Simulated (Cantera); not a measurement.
Charge: 1 mol C2H2, 0.083 mol O2, 27 mol N2, equilibrated at 0.128 Torr.

Equilibrium computed with Cantera from the NASA thermochemical tables; the gas is ideal and each condensed phase is pure. Candidate condensed phases: C, C6H6, C7H8, C8H18, H2O; 136 gas species. Rates play no part.

Problem. What share of the C ends up in condensed phases as a function of T (°C), at 1425, 1500, 1575, 1650, 1725, 1800, 1875, 1950, 2025, 2100, 2175, 2250?

Solution. 
```json
[
 {"T (°C)": "1425", "C condensed (%)": "90.7", "as": "C(graphite)"},
 {"T (°C)": "1500", "C condensed (%)": "90.3", "as": "C(graphite)"},
 {"T (°C)": "1575", "C condensed (%)": "89.7", "as": "C(graphite)"},
 {"T (°C)": "1650", "C condensed (%)": "89.0", "as": "C(graphite)"},
 {"T (°C)": "1725", "C condensed (%)": "88.2", "as": "C(graphite)"},
 {"T (°C)": "1800", "C condensed (%)": "87.5", "as": "C(graphite)"},
 {"T (°C)": "1875", "C condensed (%)": "86.7", "as": "C(graphite)"},
 {"T (°C)": "1950", "C condensed (%)": "85.9", "as": "C(graphite)"},
 {"T (°C)": "2025", "C condensed (%)": "84.6", "as": "C(graphite)"},
 {"T (°C)": "2100", "C condensed (%)": "81.6", "as": "C(graphite)"},
 {"T (°C)": "2175", "C condensed (%)": "73.7", "as": "C(graphite)"},
 {"T (°C)": "2250", "C condensed (%)": "52.7", "as": "C(graphite)"}
]
```
